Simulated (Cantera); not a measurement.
An adiabatic, constant-volume homogeneous reactor starts with C₂H₄ : O₂ : N₂ = 1 : 4.62 : 17.4 (molar parts), equivalence ratio 0.65, at 1250 K and 10.0 bar. Integrator tolerance rtol = 1e-08.

Cantera simulation using GRI-Mech 3.0 (53 species, 325 reactions); the numbers are that mechanism's predictions, not measurements. GRI-Mech 3.0 was tuned for natural gas; its chemistry of ethylene as a main component is partial and can be far from experiment.

Q: What does this change do: 1.1 parts H2O added?

A: 
```csv
quantity,before,after
time of steepest temperature rise,0.295 ms,0.249 ms
temperature at 9.00 s,2839 K,2767 K
equilibrium temperature,2839 K,2767 K
x(C₂H₄) at 9.00 s,<1e-12 (gas-phase equilibrium <1e-12),<1e-12 (gas-phase equilibrium <1e-12)
x(O₂) at 9.00 s,0.0616 (gas-phase equilibrium 0.0616),0.0590 (gas-phase equilibrium 0.0590)
x(HCO) at 9.00 s,1.89e-8 (gas-phase equilibrium 1.89e-8),1.30e-8 (gas-phase equilibrium 1.30e-8)
x(CH₂O) at 9.00 s,1.74e-10 (gas-phase equilibrium 1.74e-10),1.52e-10 (gas-phase equilibrium 1.52e-10)
x(C₂H) at 9.00 s,<1e-12 (gas-phase equilibrium <1e-12),<1e-12 (gas-phase equilibrium <1e-12)
x(NO₂) at 9.00 s,3.45e-5 (gas-phase equilibrium 3.45e-5),3.06e-5 (gas-phase equilibrium 3.06e-5)
```

Q: What does this change do: pressure from 10.0 bar to 1.01 bar?

A: 
```csv
quantity,before,after
time of steepest temperature rise,0.295 ms,0.176 ms
temperature at 9.00 s,2839 K,2717 K
equilibrium temperature,2839 K,2717 K
x(C₂H₄) at 9.00 s,<1e-12 (gas-phase equilibrium <1e-12),<1e-12 (gas-phase equilibrium <1e-12)
x(O₂) at 9.00 s,0.0616 (gas-phase equilibrium 0.0616),0.0648 (gas-phase equilibrium 0.0648)
x(HCO) at 9.00 s,1.89e-8 (gas-phase equilibrium 1.89e-8),9.91e-9 (gas-phase equilibrium 9.91e-9)
x(CH₂O) at 9.00 s,1.74e-10 (gas-phase equilibrium 1.74e-10),5.12e-11 (gas-phase equilibrium 5.12e-11)
x(C₂H) at 9.00 s,<1e-12 (gas-phase equilibrium <1e-12),<1e-12 (gas-phase equilibrium <1e-12)
x(NO₂) at 9.00 s,3.45e-5 (gas-phase equilibrium 3.45e-5),1.05e-5 (gas-phase equilibrium 1.05e-5)
```

Q: What does this change do: initial temperature 1250 to 1373 K?

A: 
| quantity | before | after |
|---|---|---|
| time of steepest temperature rise | 0.295 ms | 24.9 µs |
| temperature at 9.00 s | 2839 K | 2898 K |
| equilibrium temperature | 2839 K | 2898 K |
| x(C₂H₄) at 9.00 s | <1e-12 (gas-phase equilibrium <1e-12) | <1e-12 (gas-phase equilibrium <1e-12) |
| x(O₂) at 9.00 s | 0.0616 (gas-phase equilibrium 0.0616) | 0.0614 (gas-phase equilibrium 0.0614) |
| x(HCO) at 9.00 s | 1.89e-8 (gas-phase equilibrium 1.89e-8) | 2.95e-8 (gas-phase equilibrium 2.95e-8) |
| x(CH₂O) at 9.00 s | 1.74e-10 (gas-phase equilibrium 1.74e-10) | 2.58e-10 (gas-phase equilibrium 2.58e-10) |
| x(C₂H) at 9.00 s | <1e-12 (gas-phase equilibrium <1e-12) | <1e-12 (gas-phase equilibrium <1e-12) |
| x(NO₂) at 9.00 s | 3.45e-5 (gas-phase equilibrium 3.45e-5) | 3.43e-5 (gas-phase equilibrium 3.43e-5) |
